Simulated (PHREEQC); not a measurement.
NH3 is added in steps, without added water, to 1 kg of water holding 0.016 mol MgCl2, 0.025 mol Na2SO4 and 0.017 mol KCl, at 20 °C. Oxygen alone is held at its pressure in air (log pO2 = -0.68). The system is closed to CO2. Only these solids could form: Brucite, Halite, Mirabilite, Epsomite.

Base run: PHREEQC, ion-association model, wateq4f.dat. Each further column changes one thing. The table gives pH.

```
NH3 added (mol)   base  diluted 10-fold with water  0.0026 mol/kgw (NH4)2SO4 added  KCl from 0.017 to 0.034 mol/kgw  no solid may form
---------------  -----  --------------------------  ------------------------------  -------------------------------  -----------------
0                 6.98                        7.05                            6.06                             6.98               6.98
0.01              9.80                       10.24                            9.79                             9.81              10.60
0.02              9.83                       10.35                            9.81                             9.83              10.75
0.03              9.86                       10.46                            9.84                             9.86              10.84
0.04              9.89                       10.55                            9.86                             9.89              10.91
0.05              9.92                       10.62                            9.89                             9.92              10.96
0.06              9.95                       10.69                            9.92                             9.95              11.00
0.07              9.98                       10.75                            9.95                             9.98              11.04
0.08             10.01                       10.79                            9.97                            10.01              11.07
0.09             10.04                       10.84                           10.00                            10.04              11.09
0.1              10.07                       10.88                           10.03                            10.07              11.12
0.11             10.09                       10.91                           10.05                            10.10              11.14
0.12             10.12                       10.94                           10.08                            10.12              11.16
```

 In at least one series the solution becomes supersaturated in solids that the run did not let form, among them Brucite.
